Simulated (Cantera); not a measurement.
A closed system holds: 1 mol Si, 9.8 mol Br2, 3.2 mol H2, held at 0.133 bar.

These are equilibrium values from Cantera (NASA tables, ideal gas, pure condensed phases), not measurements of a reactor. Candidate condensed phases: Br2, Si; 19 gas species. Equilibrium is a limit: real reactors are often held back by kinetics, nucleation or transport. All values below are at 377 °C.

Base state: HBr 0.533, Br2 0.383, SiBr4 0.0833, Br 1.75e-5 (mole fractions); condensed: gas only.

**Question.** What changes in the equilibrium state with this change: Br2 from 9.8 to 1.4 mol?

**Answer.** 
| species | before | after |
|---|---|---|
| H2 | <1e-9 | 0.817 |
| SiBr4 | 0.0833 | 0.172 |
| SiHBr3 | <1e-9 | 0.0103 |
| HBr | 0.533 | 0.000576 |
| Br2 | 0.383 | <1e-9 |
| SiH2Br2 | <1e-9 | 0.000284 |
| Br | 1.75e-5 | <1e-9 |
| Si(s), mol | 0 | 0.290 |

**Question.** What changes in the equilibrium state with this change: H2 from 3.2 to 0.15 mol?

**Answer.** 
```
species   before    after
-------  -------  -------
Br2        0.383    0.855
SiBr4     0.0833    0.112
HBr        0.533   0.0335
Br       1.75e-5  2.62e-5
```
